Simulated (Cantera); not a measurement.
Cantera run:

```python
import numpy as np
import cantera as ct

gas_names = """
    Hg H2O2 N NH3
""".split()
cond_names = """
    HgO(s)
""".split()


# ... load() reads the species with a 1 bar reference pressure and builds the phases ...
species = {s.name: s for s in load("nasa_gas.yaml", gas_names) + load("nasa_condensed.yaml", cond_names)}
# Each term lists the table entries of one substance; the one whose range holds T is used.
reactions = {
    '6 Hg(g) + 3 H2O2(g) + 2 N(g) = 6 HgO + 2 NH3(g)':
        [(-6, ['Hg']), (-3, ['H2O2']), (-2, ['N']), (6, ['HgO(s)']), (2, ['NH3'])],
}


def pick(names, T):
    return next(species[n] for n in names if species[n].thermo.min_temp <= T <= species[n].thermo.max_temp)


results = []
for label, terms in reactions.items():
    print(label)
    print("     T/K   dH/kJ  dS/(J/K)   dG/kJ   log10 K")
    for T in [300, 473, 573, 673, 773, 873]:
        used = [(nu, pick(names, T)) for nu, names in terms]
        dH = sum(nu * s.thermo.h(T) for nu, s in used) / 1e6
        dS = sum(nu * s.thermo.s(T) for nu, s in used) / 1e3
        dG = dH - T * dS / 1e3
        logK = -dG * 1e6 / (ct.gas_constant * T * np.log(10))
        results.append((label, T, dH, dS, dG, logK, [s.name for _, s in used]))
        print(f"{T:8g} {dH:8.1f} {dS:8.1f} {dG:8.1f} {logK:8.2f}")
```

It prints:

```
6 Hg(g) + 3 H2O2(g) + 2 N(g) = 6 HgO + 2 NH3(g)
     T/K   dH/kJ  dS/(J/K)   dG/kJ   log10 K
     300  -1541.2  -1252.5  -1165.5   202.92
     473  -1531.1  -1226.3   -951.0   105.02
     573  -1523.1  -1211.1   -829.2    75.58
     673  -1514.0  -1196.4   -708.8    55.01
     773  -1504.0  -1182.6   -589.8    39.86
     873  -1493.3  -1169.6   -472.2    28.26
```

Source: NASA polynomial tables (part measured, part estimated), evaluated in Cantera. Condensed species are held in their standard states even where they would react or evaporate.
